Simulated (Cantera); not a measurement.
Sublimation and decomposition of ceramics: SiC + H₂

Input: 1 mol SiC, a varied amount of H₂, at 9.75 Torr.

Equilibrium computed with Cantera from the NASA thermochemical tables; the gas is ideal and each condensed phase is pure. Candidate condensed phases: C, C₆H₆, C₇H₈, C₈H₁₈, Si, SiC; 87 gas species. Kinetics and transport are ignored.

Stable condensed phases:

```
T in °C \ n(H₂) in mol
         0.11 0.16 0.24 0.36 0.53 0.78  1.2  1.7
   2652     A    A    A    A    A    A    B    B
   2602     A    A    A    A    A    A    A    A
   2552     A    A    A    A    A    A    A    A
   2502     A    A    A    A    A    A    A    A
   2452     A    A    A    A    A    A    A    A
   2402     C    C    C    A    A    A    A    A
   2352     C    C    C    C    C    C    A    A
   2302     C    C    C    C    C    C    C    C
   2252     C    C    C    C    C    C    C    C
   2202     C    C    C    C    C    C    C    C
```

A: C; B: gas only; C: C + SiC.
